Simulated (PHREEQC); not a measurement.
PHREEQC input (Pitzer model, pitzer.dat):

```
SOLUTION 1
  temp 20
  units mol/kgw
  pH 7 charge
  Cl 0.14
  S(6) 0.02153
  Fe 3e-05
  Mg 0.0215
  C(4) 1 CO2(g) -3.4
END
```

Output:

```
Initial solution 1.

-----------------------------Solution composition------------------------------

	Elements           Molality       Moles

	C(4)              1.548e-05   1.548e-05  Equilibrium with CO2(g)
	Cl                1.400e-01   1.400e-01
	Fe                3.000e-05   3.000e-05
	Mg                2.150e-02   2.150e-02
	S(6)              2.153e-02   2.153e-02

----------------------------Description of solution----------------------------

                                       pH  =   0.994      Charge balance
                                       pe  =   4.000
    Specific Conductance (µS/cm,  20°C)  = 40874
                        Density (g/cm³)  =   1.00309
                               Volume (L)  =   1.00460
                        Activity of water  =   0.995
                 Ionic strength (mol/kgw)  =   1.981e-01
                       Mass of water (kg)  =   1.000e+00
                 Total alkalinity (eq/kg)  =  -1.400e-01
                       Total CO2 (mol/kg)  =   1.548e-05
                       Temperature (°C)  =  20.00
                  Electrical balance (eq)  =   8.108e-12
 Percent error, 100*(Cat-|An|)/(Cat+|An|)  =   0.00
                               Iterations  =  24
                         Gamma iterations  =   4
                      Osmotic coefficient  =   0.91689
                         Density of water  =   0.99820
                                  Total H  = 1.111524e+02
                                  Total O  = 5.559237e+01

----------------------------Distribution of species----------------------------

                                                    MacInnes  MacInnes
                                MacInnes       Log       Log       Log    mole V
   Species          Molality    Activity  Molality  Activity     Gamma  cm³/mol

   H+              1.260e-01   1.014e-01    -0.900    -0.994    -0.094      0.00
   OH-             1.094e-13   6.719e-14   -12.961   -13.173    -0.212     -3.74
   H2O             5.551e+01   9.949e-01     1.744    -0.002     0.000     18.05
C(4)          1.548e-05
   CO2             1.548e-05   1.559e-05    -4.810    -4.807     0.003     34.19
   HCO3-           1.006e-10   6.506e-11    -9.997   -10.187    -0.189     25.06
   CO3-2           1.638e-19   2.639e-20   -18.786   -19.579    -0.793     -2.70
   MgCO3           1.521e-19   1.521e-19   -18.818   -18.818     0.000    -17.08
Cl            1.400e-01
   Cl-             1.400e-01   1.005e-01    -0.854    -0.998    -0.144     18.28
Fe            3.000e-05
   Fe+2            3.000e-05   9.873e-06    -4.523    -5.006    -0.483    -21.61
Mg            2.150e-02
   Mg+2            2.150e-02   7.306e-03    -1.668    -2.136    -0.469    -20.77
   MgOH+           7.884e-14   7.141e-14   -13.103   -13.146    -0.043     (0)
   MgCO3           1.521e-19   1.521e-19   -18.818   -18.818     0.000    -17.08
S(6)          2.153e-02
   HSO4-           1.400e-02   1.057e-02    -1.854    -1.976    -0.122     40.27
   SO4-2           7.528e-03   1.256e-03    -2.123    -2.901    -0.778     15.84

------------------------------Saturation indices-------------------------------

  Phase               SI** log IAP   log K(293 K,   1 atm)

  Bischofite       -8.80     -4.15    4.65  MgCl2:6H2O
  Brucite         -17.54    -28.48  -10.94  Mg(OH)2
  CO2(g)           -3.40     -4.81   -1.41  CO2	 Pressure   0.0 atm, phi 1.000
  Epsomite         -3.17     -5.05   -1.89  MgSO4:7H2O
  H2O(g)           -1.64     -0.00    1.63  H2O
  Hexahydrite      -3.50     -5.05   -1.55  MgSO4:6H2O
  Kieserite        -4.85     -5.04   -0.18  MgSO4:H2O
  Leonhardite      -4.16     -5.05   -0.89  MgSO4:4H2O
  Magnesite       -13.90    -21.71   -7.82  MgCO3
  MgCl2_2H2O      -19.12     -4.14   14.98  MgCl2:2H2O
  MgCl2_4H2O      -11.22     -4.14    7.08  MgCl2:4H2O
  Pentahydrite     -3.76     -5.05   -1.28  MgSO4:5H2O

**For a gas, SI = log10(fugacity). Fugacity = pressure * phi / 1 atm.
  For ideal gases, phi = 1.
```

No solid was allowed to form. Species that the database lacks are ignored. Rows of some solids may be left out of the saturation table. The pe isn't typed and stays at its default of 4, so the indices of metals, sulfur and redox gases mean little.
